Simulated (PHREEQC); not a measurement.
PHREEQC input (ion-association model, phreeqc.dat):

```
SOLUTION 1
  temp 70
  units mmol/kgw
  pH 7 charge
  Cl 5.8
  Zn 2.9
  S(6) 14.24
  Na 0.48
  Fe(2) 14
END
```

Output (species under 1e-08 mol/kgw left out):

```
Initial solution 1.

-----------------------------Solution composition------------------------------

	Elements           Molality       Moles

	Cl                5.800e-03   5.800e-03
	Fe(2)             1.400e-02   1.400e-02
	Na                4.800e-04   4.800e-04
	S(6)              1.424e-02   1.424e-02
	Zn                2.900e-03   2.900e-03

----------------------------Description of solution----------------------------

                                       pH  =   5.348      Charge balance
                                       pe  =   4.000
    Specific Conductance (µS/cm,  70°C)  = 4862
                        Density (g/cm³)  =   0.98028
                               Volume (L)  =   1.02272
                        Activity of water  =   0.999
                 Ionic strength (mol/kgw)  =   3.964e-02
                       Mass of water (kg)  =   1.000e+00
                 Total alkalinity (eq/kg)  =  -1.480e-15
                       Temperature (°C)  =  70.00
                  Electrical balance (eq)  =  -9.291e-15
 Percent error, 100*(Cat-|An|)/(Cat+|An|)  =  -0.00
                               Iterations  =   6
                                  Total H  = 1.110125e+02
                                  Total O  = 5.556319e+01

----------------------------Distribution of species----------------------------

                                               Log       Log       Log    mole V
   Species          Molality    Activity  Molality  Activity     Gamma  cm³/mol

   H+              5.268e-06   4.491e-06    -5.278    -5.348    -0.069      0.00
   OH-             4.424e-08   3.596e-08    -7.354    -7.444    -0.090     -3.96
   H2O             5.551e+01   9.995e-01     1.744    -0.000     0.000     18.43
Cl            5.800e-03
   Cl-             5.695e-03   4.642e-03    -2.245    -2.333    -0.089     18.00
   ZnCl+           7.244e-05   5.920e-05    -4.140    -4.228    -0.088     12.84
   FeCl+           3.231e-05   2.651e-05    -4.491    -4.577    -0.086     (0)
   ZnCl2           3.337e-07   3.368e-07    -6.477    -6.473     0.004     48.52
   ZnOHCl          2.864e-08   2.891e-08    -7.543    -7.539     0.004     (0)
Fe(2)         1.400e-02
   Fe+2            8.585e-03   4.136e-03    -2.066    -2.383    -0.317    -19.96
   FeSO4           5.376e-03   5.426e-03    -2.270    -2.266     0.004     -9.70
   FeCl+           3.231e-05   2.651e-05    -4.491    -4.577    -0.086     (0)
   FeOH+           6.548e-06   5.406e-06    -5.184    -5.267    -0.083     (0)
   FeHSO4+         2.953e-07   2.423e-07    -6.530    -6.616    -0.086     (0)
Na            4.800e-04
   Na+             4.692e-04   3.867e-04    -3.329    -3.413    -0.084      0.15
   NaSO4-          1.081e-05   8.960e-06    -4.966    -5.048    -0.082     12.04
S(6)          1.424e-02
   SO4-2           7.797e-03   3.609e-03    -2.108    -2.443    -0.335     16.59
   FeSO4           5.376e-03   5.426e-03    -2.270    -2.266     0.004     -9.70
   ZnSO4           9.570e-04   9.658e-04    -3.019    -3.015     0.004     17.33
   Zn(SO4)2-2      4.631e-05   2.097e-05    -4.334    -4.678    -0.344     10.78
   NaSO4-          1.081e-05   8.960e-06    -4.966    -5.048    -0.082     12.04
   HSO4-           5.938e-06   4.871e-06    -5.226    -5.312    -0.086     41.61
   FeHSO4+         2.953e-07   2.423e-07    -6.530    -6.616    -0.086     (0)
Zn            2.900e-03
   Zn+2            1.819e-03   8.449e-04    -2.740    -3.073    -0.333    -27.38
   ZnSO4           9.570e-04   9.658e-04    -3.019    -3.015     0.004     17.33
   ZnCl+           7.244e-05   5.920e-05    -4.140    -4.228    -0.088     12.84
   Zn(SO4)2-2      4.631e-05   2.097e-05    -4.334    -4.678    -0.344     10.78
   ZnOH+           4.879e-06   4.002e-06    -5.312    -5.398    -0.086     (0)
   ZnCl2           3.337e-07   3.368e-07    -6.477    -6.473     0.004     48.52
   ZnOHCl          2.864e-08   2.891e-08    -7.543    -7.539     0.004     (0)

------------------------------Saturation indices-------------------------------

  Phase               SI** log IAP   log K(343 K,   1 atm)

  H2(g)           -18.88    -22.01   -3.14  H2
  H2O(g)           -0.52     -0.00    0.51  H2O
  Halite           -7.35     -5.75    1.60  NaCl
  Melanterite      -3.02     -4.83   -1.80  FeSO4:7H2O
  O2(g)           -32.64    -35.73   -3.09  O2
  Zn(OH)2(e)       -3.88      7.62   11.50  Zn(OH)2

**For a gas, SI = log10(fugacity). Fugacity = pressure * phi / 1 atm.
  For ideal gases, phi = 1.
```

Precipitation was switched off in this run. Constants without temperature data keep their 25 °C values here. Rows of some solids may be left out of the saturation table. The pe isn't typed and stays at its default of 4, so the indices of metals, sulfur and redox gases mean little. Solids whose constants lack an enthalpy keep their 25 °C log K in the table.
